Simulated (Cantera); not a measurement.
Premixed flame

A freely propagating, adiabatic, planar premixed flame of C2H6 : O2 : N2 = 1 : 3.18 : 12 (molar parts), equivalence ratio 1.1, unburnt at 698 K and 10.0 bar; mixture-averaged transport, grid criteria slope 0.08 and curve 0.16, no radiation.

Computed with Cantera and GRI-Mech 3.0 (53 species, 325 reactions). Burning velocities carry a grid error of a few per cent, more on coarse grids.

```tsv
z (mm)	T (K)	u (m/s)	x C2H6	x O2	x CH3	x HCN	x CO2	x H2
-0.118	698	1.13	0.0617	0.196	<1e-8	<1e-8	7.10e-7	0.00137
-0.0790	701	1.13	0.0615	0.195	<1e-8	<1e-8	1.14e-5	0.00362
-0.0592	712	1.15	0.0612	0.194	<1e-8	2.81e-8	6.38e-5	0.00610
-0.0395	775	1.27	0.0592	0.187	2.03e-7	2.22e-7	0.000543	0.0106
-0.0197	1147	1.93	0.0415	0.147	0.000109	2.00e-6	0.00547	0.0178
-0.00987	1561	2.68	0.0165	0.102	0.00143	4.90e-6	0.0141	0.0215
0	1969	3.43	0.000887	0.0543	0.00183	9.92e-6	0.0287	0.0216
0.00987	2172	3.79	2.60e-6	0.0268	0.000302	1.08e-5	0.0451	0.0175
0.0197	2254	3.91	<1e-8	0.0160	2.47e-5	5.61e-6	0.0576	0.0151
0.0395	2338	4.03	<1e-8	0.00953	1.69e-7	1.03e-6	0.0696	0.0140
0.0790	2419	4.15	<1e-8	0.00584	<1e-8	6.05e-8	0.0765	0.0130
0.158	2480	4.24	<1e-8	0.00340	<1e-8	<1e-8	0.0803	0.0117
0.316	2515	4.29	<1e-8	0.00196	<1e-8	<1e-8	0.0827	0.0108
```
x: mole fraction of selected species; z is measured from the peak of heat release.

```
Item                         Result
------------------------  ---------
laminar burning velocity   112 cm/s
thermal thickness         0.0395 mm
peak x(CH3)                 0.00231
peak x(HCN)                 1.16e-5
peak x(H2)                   0.0223
grid points                     153
```
